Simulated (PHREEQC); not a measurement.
Copper plating or etch bath (model solution)

A solution holds 0.02 mol/kgw Cu(NO3)2 and 0.00047 mol/kgw H2SO4, at 25 °C. Closed to the air; pH follows from the charge balance.

Model: ion-association model, wateq4f.dat, run in PHREEQC.

Give the saturation index SI = log(IAP/K) of Antlerite (Cu3(OH)4SO4), Cu2(OH)3NO3 (Cu2(OH)3NO3), Chalcanthite (CuSO4:5H2O), before anything precipitates. Which could form?

Antlerite -5.95; Cu2(OH)3NO3 -5.51; Chalcanthite -3.36. All of them are undersaturated. (pH 3.10.)

A positive SI says that a solid can form, not how fast.
